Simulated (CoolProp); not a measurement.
A single-stage vapour-compression cycle with the fluid: evaporating at 315.15 K (dew point), condensing at 346.15 K (bubble point), superheat 2 K, subcooling 5 K, compressor efficiency 0.9, no pressure losses. The same conditions are run with several fluids, on thermodynamics alone (safety and materials aside).

Computed with CoolProp (reference Helmholtz-energy equation of state of each fluid (ammonia: Gao 2020; R152A: Outcalt 1996; n-perfluorobutane: Gao 2022; isohexane: Lemmon 2006; R1234yf: Lemmon 2022; R227EA: Lemmon 2016)).

| fluid | cooling COP | pressure ratio | discharge temperature (K) | refrigerating effect (kJ/kg) | volumetric capacity (kJ/m³) |
|---|---|---|---|---|---|
| ammonia | 7.95 | 2.16 | 381.3 | 964 | 12100 |
| R152A | 7.74 | 2.10 | 356.9 | 208 | 6140 |
| n-perfluorobutane | 6.83 | 2.21 | 346.2 | 51.7 | 2410 |
| isohexane | 8.31 | 2.74 | 346.1 | 277 | 510 |
| R1234yf | 6.92 | 2.03 | 348.9 | 92.3 | 5530 |
| R227EA | 6.97 | 2.15 | 346.1 | 69.4 | 4090 |

The compression ends wet for: n-perfluorobutane; isohexane; R227EA.
